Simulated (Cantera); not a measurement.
Charge: 1 mol CHF₃, 0.057 mol HCl, held at 1875 K and 13.3 mbar.

Equilibrium computed with Cantera from the NASA thermochemical tables; the gas is ideal and each condensed phase is pure. Candidate condensed phases: C, C₆H₆, C₇H₈, C₈H₁₈; 118 gas species. Gases not in the tables: C₂F₆ and larger saturated fluorocarbons. Equilibrium is a limit: real reactors are often held back by kinetics, nucleation or transport.

Base state: HF 0.651, CF₄ 0.289, Cl 0.0337, CF₂ 0.0172, F 0.00592, CF₃ 0.00137, HCl 0.00117, CClF₃ 0.000153 (mole fractions); condensed: C(graphite).

Question: What changes in the equilibrium state with this change: HCl from 0.057 to 1.3 mol?

Answer: 
```json
[
 {"species": "HF", "before": "0.651", "after": "0.601"},
 {"species": "Cl", "before": "0.0337", "after": "0.318"},
 {"species": "CF₄", "before": "0.289", "after": "0.0461"},
 {"species": "HCl", "before": "0.00117", "after": "0.0162"},
 {"species": "CF₂", "before": "0.0172", "after": "0.00686"},
 {"species": "Cl₂", "before": "7.70e-5", "after": "0.00688"},
 {"species": "ClF", "before": "2.55e-5", "after": "0.000152"},
 {"species": "CF₃", "before": "0.00137", "after": "0.000345"},
 {"species": "CClF₃", "before": "0.000153", "after": "0.000366"},
 {"species": "C(graphite), mol", "before": "0.502", "after": "0.800"}
]
```

Question: What changes in the equilibrium state with this change: CHF₃ replaced by CH₃F?

Answer: 
| species | before | after |
|---|---|---|
| HF | 0.651 | 0.485 |
| H₂ | 2.23e-8 | 0.483 |
| HCl | 0.00117 | 0.0275 |
| CF₄ | 0.289 | <1e-9 |
| CF₂ | 0.0172 | <1e-9 |
| Cl | 0.0337 | 0.000170 |
| CF₃ | 0.00137 | <1e-9 |
| CClF₃ | 0.000153 | <1e-9 |
| C(graphite), mol | 0.502 | 0.999 |

Question: What changes in the equilibrium state with this change: CHF₃ replaced by c-C₄F₈?

Answer: 
| species | before | after |
|---|---|---|
| CF₄ | 0.289 | 0.905 |
| CF₂ | 0.0172 | 0.0304 |
| HF | 0.651 | 0.0265 |
| Cl | 0.0337 | 0.0261 |
| HCl | 0.00117 | 2.78e-5 |
| CF₃ | 0.00137 | 0.00322 |
| CClF₃ | 0.000153 | 0.000280 |
| Cl₂ | 7.70e-5 | 4.63e-5 |
| C(graphite), mol | 0.502 | 1.98 |
The feed counts by its element totals alone.
